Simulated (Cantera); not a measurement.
Cantera run, input and output.

```python
import numpy as np
import cantera as ct

gas = ct.Solution("gri30.yaml")
gas.TPX = 425, 100000, {'C2H6': 1, 'O2': 2.06, 'N2': 13.6}
inlet = ct.Reservoir(gas, clone=True)
gas.equilibrate("HP")  # start burning
reactor = ct.IdealGasConstPressureReactor(gas, energy="on", clone=False)
exhaust = ct.Reservoir(gas, clone=True)
tau = [0.098, 0.033, 0.011, 0.0037, 0.0013, 0.00042, 0.00014, 4.8e-05, 1.6e-05, 5.4e-06][0]
for a, b in ((inlet, reactor), (reactor, exhaust)):
    ct.MassFlowController(a, b, mdot=lambda t: reactor.mass / tau)
net = ct.ReactorNet([reactor])
show = ['C2H6', 'O2', 'C2H', 'H2O2', 'H2O']

rows = []
print(f"{'tau/s':>10s}{'T/K':>9s}" + "".join(f"{s:>11s}" for s in show))
for tau in [0.098, 0.033, 0.011, 0.0037, 0.0013, 0.00042, 0.00014, 4.8e-05, 1.6e-05, 5.4e-06]:
    net.initial_time = 0.0
    net.advance(30 * tau)
    before = gas.X
    net.advance(40 * tau)
    drift = np.max(np.abs(gas.X - before) / (gas.X + 1e-9))
    rows.append([gas.T, *gas[show].X, drift])
    print(f"{tau:10.3e}{gas.T:9.1f}" + "".join(f"{x:11.3e}" for x in gas[show].X))
```

Output:

```
     tau/s      T/K       C2H6         O2        C2H       H2O2        H2O
 9.800e-02   1509.3  1.157e-04  2.125e-03  2.136e-08  1.501e-08  9.928e-02
 3.300e-02   1483.8  2.560e-04  4.180e-03  2.339e-08  3.871e-08  9.876e-02
 1.100e-02   1409.1  8.658e-04  1.100e-02  9.975e-09  2.126e-07  9.434e-02
 3.700e-03    425.0  6.002e-02  1.236e-01 -2.345e-51 -1.034e-18 -3.652e-16
 1.300e-03    425.0  6.002e-02  1.236e-01  6.222e-59 -2.004e-21 -7.082e-19
 4.200e-04    425.0  6.002e-02  1.236e-01  1.589e-58 -1.266e-22 -4.473e-20
 1.400e-04    425.0  6.002e-02  1.236e-01 -1.970e-61 -7.997e-24 -2.826e-21
 4.800e-05    425.0  6.002e-02  1.236e-01  1.889e-64 -5.051e-25 -1.785e-22
 1.600e-05    425.0  6.002e-02  1.236e-01 -2.902e-65 -3.191e-26 -1.127e-23
 5.400e-06    425.0  6.002e-02  1.236e-01 -7.084e-68 -2.016e-27 -7.121e-25
```

Computed with Cantera and GRI-Mech 3.0 (53 species, 325 reactions).
